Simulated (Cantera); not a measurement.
Source: NASA polynomial tables (part measured, part estimated), evaluated in Cantera. Values are per mole of reaction as written; species without (g) are pure solids or liquids, kept so even where they would boil at 1 bar.

Q: Between 300 and 1123 K, where is each reaction favourable under standard conditions?
- O3(g) + 6 Li(g) ⇌ 3 Li2O

A: 
- O3(g) + 6 Li(g) ⇌ 3 Li2O: ΔG° is -2606 kJ at 300 K and -1839 kJ at 1123 K; it stays negative (K > 1). ΔH° is -2849 kJ and ΔS° -900 J/K at 1123 K.
